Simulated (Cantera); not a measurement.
Input (Python, Cantera) and output of one run.

```python
import numpy as np
import cantera as ct

gas_names = [...]  # 136 gases of nasa_gas.yaml made of C, H, N, O
cond_names = """
    C(gr) C6H6(L) C7H8(L) C8H18(L),n-octa H2O(s) H2O(L)
""".split()


# ... load() reads the species with a 1 bar reference pressure and builds the phases ...
atoms = {
    'CH4': {'C': 1, 'H': 4},
    'H2O': {'H': 2, 'O': 1},
    'H2': {'H': 2},
    'NH3': {'N': 1, 'H': 3},
}
top_T = {'C(gr)': 4500}  # K; cautious upper limits of use, not melting points


# ... equilibrate(T, P, feed) seeds the gas with the atoms and calls Mixture.equilibrate('TP', solver="vcs", rtol=1e-11, max_steps=5000) ...
results = []
P = 1333.22  # Pa
for T in [2073, 2123, 2173, 2223, 2273, 2323, 2373, 2423, 2473, 2523, 2573, 2623]:
    for m in [0.2, 0.36, 0.52, 0.69, 0.85, 1, 1.2, 1.3, 1.5, 1.7, 1.8]:
        feed = {'CH4': 1, 'H2O': 0.35, 'H2': 54, 'NH3': m}  # mol
        mix = equilibrate(T, P, feed)
        results.append((T, P, feed, dict(zip(mix.species_names, mix.species_moles))))

for T, P, feed, n in results:
    print(f"{T:7g} {feed['NH3']:10.4g}  " + (" + ".join(c for c in cond_names if n.get(c, 0) > 1e-12) or "gas only"))
```

It prints:

```
   2073        0.2  C(gr)
   2073       0.36  C(gr)
   2073       0.52  C(gr)
   2073       0.69  C(gr)
   2073       0.85  C(gr)
   2073          1  C(gr)
   2073        1.2  C(gr)
   2073        1.3  C(gr)
   2073        1.5  C(gr)
   2073        1.7  C(gr)
   2073        1.8  C(gr)
   2123        0.2  C(gr)
   2123       0.36  C(gr)
   2123       0.52  C(gr)
   2123       0.69  C(gr)
   2123       0.85  C(gr)
   2123          1  C(gr)
   2123        1.2  C(gr)
   2123        1.3  C(gr)
   2123        1.5  C(gr)
   2123        1.7  C(gr)
   2123        1.8  C(gr)
   2173        0.2  C(gr)
   2173       0.36  C(gr)
   2173       0.52  C(gr)
   2173       0.69  C(gr)
   2173       0.85  C(gr)
   2173          1  C(gr)
   2173        1.2  C(gr)
   2173        1.3  C(gr)
   2173        1.5  C(gr)
   2173        1.7  C(gr)
   2173        1.8  C(gr)
   2223        0.2  C(gr)
   2223       0.36  C(gr)
   2223       0.52  C(gr)
   2223       0.69  C(gr)
   2223       0.85  C(gr)
   2223          1  C(gr)
   2223        1.2  C(gr)
   2223        1.3  C(gr)
   2223        1.5  C(gr)
   2223        1.7  C(gr)
   2223        1.8  C(gr)
   2273        0.2  C(gr)
   2273       0.36  C(gr)
   2273       0.52  C(gr)
   2273       0.69  C(gr)
   2273       0.85  C(gr)
   2273          1  C(gr)
   2273        1.2  C(gr)
   2273        1.3  gas only
   2273        1.5  gas only
   2273        1.7  gas only
   2273        1.8  gas only
   2323        0.2  C(gr)
   2323       0.36  C(gr)
   2323       0.52  gas only
   2323       0.69  gas only
   2323       0.85  gas only
   2323          1  gas only
   2323        1.2  gas only
   2323        1.3  gas only
   2323        1.5  gas only
   2323        1.7  gas only
   2323        1.8  gas only
   2373        0.2  gas only
   2373       0.36  gas only
   2373       0.52  gas only
   2373       0.69  gas only
   2373       0.85  gas only
   2373          1  gas only
   2373        1.2  gas only
   2373        1.3  gas only
   2373        1.5  gas only
   2373        1.7  gas only
   2373        1.8  gas only
   2423        0.2  gas only
   2423       0.36  gas only
   2423       0.52  gas only
   2423       0.69  gas only
   2423       0.85  gas only
   2423          1  gas only
   2423        1.2  gas only
   2423        1.3  gas only
   2423        1.5  gas only
   2423        1.7  gas only
   2423        1.8  gas only
   2473        0.2  gas only
   2473       0.36  gas only
   2473       0.52  gas only
   2473       0.69  gas only
   2473       0.85  gas only
   2473          1  gas only
   2473        1.2  gas only
   2473        1.3  gas only
   2473        1.5  gas only
   2473        1.7  gas only
   2473        1.8  gas only
   2523        0.2  gas only
   2523       0.36  gas only
   2523       0.52  gas only
   2523       0.69  gas only
   2523       0.85  gas only
   2523          1  gas only
   2523        1.2  gas only
   2523        1.3  gas only
   2523        1.5  gas only
   2523        1.7  gas only
   2523        1.8  gas only
   2573        0.2  gas only
   2573       0.36  gas only
   2573       0.52  gas only
   2573       0.69  gas only
   2573       0.85  gas only
   2573          1  gas only
   2573        1.2  gas only
   2573        1.3  gas only
   2573        1.5  gas only
   2573        1.7  gas only
   2573        1.8  gas only
   2623        0.2  gas only
   2623       0.36  gas only
   2623       0.52  gas only
   2623       0.69  gas only
   2623       0.85  gas only
   2623          1  gas only
   2623        1.2  gas only
   2623        1.3  gas only
   2623        1.5  gas only
   2623        1.7  gas only
   2623        1.8  gas only
```

Equilibrium computed with Cantera from the NASA thermochemical tables; the gas is ideal and each condensed phase is pure.
